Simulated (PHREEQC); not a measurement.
PHREEQC input (ion-association model, phreeqc.dat):

```
SOLUTION 1
  temp 10
  units mmol/kgw
  pH 7 charge
END
USE solution 1
INCREMENTAL_REACTIONS true
KINETICS 1
  Quartz
    -formula SiO2
    -m0 0.013
    -parms 1.8 1
  -steps 3.125e+07 3.125e+07 3.125e+07 3.125e+07 3.12e+07 3.13e+07 3.13e+07 3.12e+07 3.12e+07 3.13e+07 3.13e+07 3.12e+07 3.12e+07 3.13e+07 3.13e+07 3.12e+07
  -cvode true
EQUILIBRIUM_PHASES 1
  O2(g) -0.68 10
SELECTED_OUTPUT 1
  -reset false
  -pH true
  -pe true
  -ionic_strength true
  -water true
  -kinetic_reactants Quartz
  -totals Si
  -molalities H+ H4SiO4 OH- O2 H3SiO4- H2SiO4-2
  -saturation_indices Quartz
PRINT
  -reset false
END
```

Selected output (columns that matter, 16 of 16 rows; time (s) added in front):

```
time (s)	pH	mu	Si	m_H+	m_H4SiO4	m_OH-	si_Quartz	dk_Quartz
3.125e+07	7.2657	5.4253e-08	2.1718e-09	5.4253e-08	2.1685e-09	5.4249e-08	-4.4509	-2.1718e-09
6.25e+07	7.2657	5.4254e-08	4.3435e-09	5.4254e-08	4.3368e-09	5.4248e-08	-4.1498	-2.1717e-09
9.375e+07	7.2657	5.4256e-08	6.5151e-09	5.4256e-08	6.5051e-09	5.4246e-08	-3.9737	-2.1716e-09
1.25e+08	7.2656	5.4258e-08	8.6866e-09	5.4258e-08	8.6733e-09	5.4245e-08	-3.8488	-2.1715e-09
1.562e+08	7.2656	5.4259e-08	1.0855e-08	5.4259e-08	1.0838e-08	5.4243e-08	-3.7521	-2.168e-09
1.875e+08	7.2656	5.4261e-08	1.3029e-08	5.4261e-08	1.301e-08	5.4241e-08	-3.6727	-2.1749e-09
2.188e+08	7.2656	5.4263e-08	1.5204e-08	5.4263e-08	1.5181e-08	5.424e-08	-3.6057	-2.1748e-09
2.5e+08	7.2656	5.4264e-08	1.7372e-08	5.4264e-08	1.7345e-08	5.4238e-08	-3.5478	-2.1678e-09
2.812e+08	7.2656	5.4266e-08	1.954e-08	5.4266e-08	1.951e-08	5.4236e-08	-3.4967	-2.1677e-09
3.125e+08	7.2656	5.4268e-08	2.1714e-08	5.4268e-08	2.1681e-08	5.4235e-08	-3.4509	-2.1745e-09
3.438e+08	7.2656	5.4269e-08	2.3889e-08	5.4269e-08	2.3852e-08	5.4233e-08	-3.4095	-2.1745e-09
3.75e+08	7.2656	5.4271e-08	2.6056e-08	5.4271e-08	2.6016e-08	5.4231e-08	-3.3718	-2.1674e-09
4.062e+08	7.2655	5.4273e-08	2.8223e-08	5.4273e-08	2.818e-08	5.423e-08	-3.3371	-2.1674e-09
4.375e+08	7.2655	5.4274e-08	3.0398e-08	5.4274e-08	3.0351e-08	5.4228e-08	-3.3048	-2.1742e-09
4.688e+08	7.2655	5.4276e-08	3.2572e-08	5.4276e-08	3.2522e-08	5.4226e-08	-3.2748	-2.1742e-09
5e+08	7.2655	5.4278e-08	3.4739e-08	5.4278e-08	3.4686e-08	5.4225e-08	-3.2468	-2.1671e-09
```

Complexes and solids missing from the database can't appear. At this temperature some constants are extrapolated from 25 °C, and those without enthalpy data are left unchanged.
